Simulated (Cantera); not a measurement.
Input (Python, Cantera) and output of one run.

```python
import numpy as np
import cantera as ct

gas_names = """
    H H2 H2S N NH NH2 NH3 N2 N2H2 N2H4 Ni NiS S SH SN S2 S8
""".split()
cond_names = """
    Ni(cr) Ni(L) NiS(b) NiS(a) NiS(L) NiS2(s) NiS2(L) Ni3S2(I) Ni3S2(II) Ni3S2(L) Ni3S4(s) S(cr1) S(cr2)
    S(L)
""".split()


# ... load() reads the species with a 1 bar reference pressure and builds the phases ...
atoms = {
    'NiS': {'Ni': 1, 'S': 1},
    'H2': {'H': 2},
    'N2': {'N': 2},
}
top_T = {'Ni3S4(s)': 620}  # K; cautious upper limits of use, not melting points


# ... equilibrate(T, P, feed) seeds the gas with the atoms and calls Mixture.equilibrate('TP', solver="vcs", rtol=1e-11, max_steps=5000) ...
results = []
P = 133.322  # Pa
for T in [800, 900, 1000, 1100, 1200, 1300, 1400, 1500, 1600, 1700, 1800]:
    for m in [170, 200, 240, 290, 340, 400, 480, 570, 680]:
        feed = {'NiS': 1, 'H2': m, 'N2': 93}  # mol
        mix = equilibrate(T, P, feed)
        results.append((T, P, feed, dict(zip(mix.species_names, mix.species_moles))))

for T, P, feed, n in results:
    print(f"{T:7g} {feed['H2']:10.4g}  " + (" + ".join(c for c in cond_names if n.get(c, 0) > 1e-12) or "gas only"))
```

Output:

```
    800        170  Ni3S2(I)
    800        200  Ni3S2(I)
    800        240  Ni3S2(I)
    800        290  Ni3S2(I)
    800        340  Ni3S2(I)
    800        400  Ni3S2(I)
    800        480  Ni3S2(I)
    800        570  Ni(cr) + Ni3S2(I)
    800        680  Ni(cr) + Ni3S2(I)
    900        170  Ni3S2(II)
    900        200  Ni(cr) + Ni3S2(II)
    900        240  Ni(cr) + Ni3S2(II)
    900        290  Ni(cr) + Ni3S2(II)
    900        340  Ni(cr) + Ni3S2(II)
    900        400  Ni(cr) + Ni3S2(II)
    900        480  Ni(cr) + Ni3S2(II)
    900        570  Ni(cr) + Ni3S2(II)
    900        680  Ni(cr)
   1000        170  Ni(cr) + Ni3S2(II)
   1000        200  Ni(cr) + Ni3S2(II)
   1000        240  Ni(cr) + Ni3S2(II)
   1000        290  Ni(cr) + Ni3S2(II)
   1000        340  Ni(cr)
   1000        400  Ni(cr)
   1000        480  Ni(cr)
   1000        570  Ni(cr)
   1000        680  Ni(cr)
   1100        170  Ni(cr) + Ni3S2(L)
   1100        200  Ni(cr)
   1100        240  Ni(cr)
   1100        290  Ni(cr)
   1100        340  Ni(cr)
   1100        400  Ni(cr)
   1100        480  Ni(cr)
   1100        570  Ni(cr)
   1100        680  Ni(cr)
   1200        170  Ni(cr)
   1200        200  Ni(cr)
   1200        240  Ni(cr)
   1200        290  Ni(cr)
   1200        340  Ni(cr)
   1200        400  Ni(cr)
   1200        480  Ni(cr)
   1200        570  Ni(cr)
   1200        680  Ni(cr)
   1300        170  Ni(cr)
   1300        200  Ni(cr)
   1300        240  Ni(cr)
   1300        290  Ni(cr)
   1300        340  Ni(cr)
   1300        400  Ni(cr)
   1300        480  Ni(cr)
   1300        570  Ni(cr)
   1300        680  Ni(cr)
   1400        170  Ni(cr)
   1400        200  Ni(cr)
   1400        240  Ni(cr)
   1400        290  Ni(cr)
   1400        340  Ni(cr)
   1400        400  Ni(cr)
   1400        480  Ni(cr)
   1400        570  Ni(cr)
   1400        680  Ni(cr)
   1500        170  Ni(cr)
   1500        200  Ni(cr)
   1500        240  Ni(cr)
   1500        290  Ni(cr)
   1500        340  Ni(cr)
   1500        400  Ni(cr)
   1500        480  Ni(cr)
   1500        570  Ni(cr)
   1500        680  Ni(cr)
   1600        170  Ni(cr)
   1600        200  Ni(cr)
   1600        240  Ni(cr)
   1600        290  Ni(cr)
   1600        340  Ni(cr)
   1600        400  Ni(cr)
   1600        480  Ni(cr)
   1600        570  Ni(cr)
   1600        680  Ni(cr)
   1700        170  Ni(cr)
   1700        200  Ni(cr)
   1700        240  Ni(cr)
   1700        290  Ni(cr)
   1700        340  Ni(cr)
   1700        400  gas only
   1700        480  gas only
   1700        570  gas only
   1700        680  gas only
   1800        170  gas only
   1800        200  gas only
   1800        240  gas only
   1800        290  gas only
   1800        340  gas only
   1800        400  gas only
   1800        480  gas only
   1800        570  gas only
   1800        680  gas only
```

Equilibrium computed with Cantera from the NASA thermochemical tables; the gas is ideal and each condensed phase is pure. Metal and sulfide melt together well below either melting point, which pure phases cannot show. Mutual solubility and eutectic melting of coexisting phases are not modelled.
